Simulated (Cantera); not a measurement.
A freely propagating, adiabatic, planar premixed flame of C2H4 : O2 : N2 = 1 : 2.5 : 9.4 (molar parts), equivalence ratio 1.2, unburnt at 300 K and 2.70 bar; mixture-averaged transport, grid criteria slope 0.08 and curve 0.16, no radiation.

Cantera simulation using GRI-Mech 3.0 (53 species, 325 reactions); the numbers are that mechanism's predictions, not measurements. GRI-Mech 3.0 was tuned for natural gas; its chemistry of ethylene as a main component is partial and can be far from experiment. Burning velocities carry a grid error of a few per cent, more on coarse grids.

x: mole fraction of selected species; z is measured from the peak of heat release.

| z (mm) | T (K) | u (m/s) | x C2H4 | x O2 | x H2 | x HO2 | x C2H6 | x CH2O |
|---|---|---|---|---|---|---|---|---|
| -0.285 | 300 | 0.791 | 0.0775 | 0.194 | 0.000283 | <1e-8 | <1e-8 | <1e-8 |
| -0.190 | 300 | 0.792 | 0.0774 | 0.194 | 0.00114 | 2.21e-7 | (withheld) | 1.29e-7 |
| -0.142 | 302 | 0.799 | 0.0773 | 0.193 | 0.00271 | 1.85e-6 | (withheld) | 1.49e-6 |
| -0.0949 | 322 | 0.854 | 0.0767 | 0.191 | 0.00669 | 2.23e-5 | (withheld) | 2.61e-5 |
| -0.0474 | 664 | 1.80 | 0.0654 | 0.165 | 0.0161 | 0.000668 | (withheld) | 0.00103 |
| -0.0237 | 1150 | 3.17 | 0.0419 | 0.122 | 0.0214 | 0.000962 | (withheld) | 0.00211 |
| 0 | 1605 | 4.51 | 0.0152 | 0.0756 | 0.0251 | 0.000426 | (withheld) | 0.00109 |
| 0.0237 | 1883 | 5.34 | 0.00248 | 0.0424 | 0.0244 | 8.46e-5 | (withheld) | 0.000320 |
| 0.0474 | 2006 | 5.69 | 0.000182 | 0.0245 | 0.0215 | 2.12e-5 | (withheld) | 8.26e-5 |
| 0.0949 | 2081 | 5.86 | 2.95e-7 | 0.0121 | 0.0192 | 7.57e-6 | <1e-8 | 1.41e-6 |
| 0.190 | 2147 | 6.00 | <1e-8 | 0.00745 | 0.0197 | 4.55e-6 | <1e-8 | <1e-8 |
| 0.380 | 2217 | 6.17 | <1e-8 | 0.00508 | 0.0192 | 2.87e-6 | <1e-8 | <1e-8 |
| 0.759 | 2283 | 6.32 | <1e-8 | 0.00311 | 0.0180 | 1.61e-6 | <1e-8 | <1e-8 |

Question: Fill in the missing entries.

Answer: 
- -0.190, x C2H6: 1.18e-8
- -0.142, x C2H6: 1.47e-7
- -0.0949, x C2H6: 2.93e-6
- -0.0474, x C2H6: 0.000172
- -0.0237, x C2H6: 0.000389
- 0, x C2H6: 0.000128
- 0.0237, x C2H6: 8.59e-6
- 0.0474, x C2H6: 1.85e-7
